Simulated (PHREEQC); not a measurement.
A made-up water analysis in mg/L, 25 °C, pH 7.1, pe 9.1:

```tsv
constituent	mg/L
Na	79.4
K	8.44
Ca	144
Mg	39.3
Cl	65.1
S(6) as SO4	142
Alkalinity as HCO3	608
Ba	2.75
N(5) as NO3	1.54
Li	0.0511
Pb	18.4
Si as SiO2	0.274
```

Valence states are taken as typed.

Model: ion-association model, phreeqc.dat, run in PHREEQC.

**Question.** The ionic strength comes out as 0.0190 mol/kgw. What activity coefficients do Li+, Pb+2, Pb(CO3)2-2, HCO3-, Na+ get?

**Answer.** Li+ 0.88, Pb+2 0.58, Pb(CO3)2-2 0.58, HCO3- 0.88, Na+ 0.87.

No solid was allowed to form. Examples of supersaturated solids here: Cerussite, Barite. Others may be too. Complexes and solids missing from the database can't appear.
